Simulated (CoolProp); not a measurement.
A single-stage vapour-compression cycle with isopentane: evaporating at 249.15 K (dew point), condensing at 306.15 K (bubble point), superheat 2 K, subcooling 8 K, compressor efficiency 0.6, no pressure losses. Each further row changes one setting.

The numbers come from the reference Helmholtz-energy equation of state, Lemmon 2006 in CoolProp. It is a short technical equation, of lower accuracy than the large ones.

| case | cooling COP | pressure ratio | discharge temperature (K) | refrigerating effect (kJ/kg) | volumetric capacity (kJ/m³) |
|---|---|---|---|---|---|
| as stated | 2.22 | 11.1 | 330.9 | 277 | 105 |
| evaporating temperature 254.15 K | 2.54 | 8.55 | 327.7 | 284 | 137 |
| condensing temperature 301.15 K | 2.50 | 9.38 | 325.4 | 289 | 109 |
| subcooling 13 K | 2.31 | 11.1 | 330.9 | 289 | 109 |
| superheat 12 K | 2.25 | 11.1 | 341.4 | 292 | 106 |
| compressor efficiency 0.5 | 1.85 | 11.1 | 344.2 | 277 | 105 |
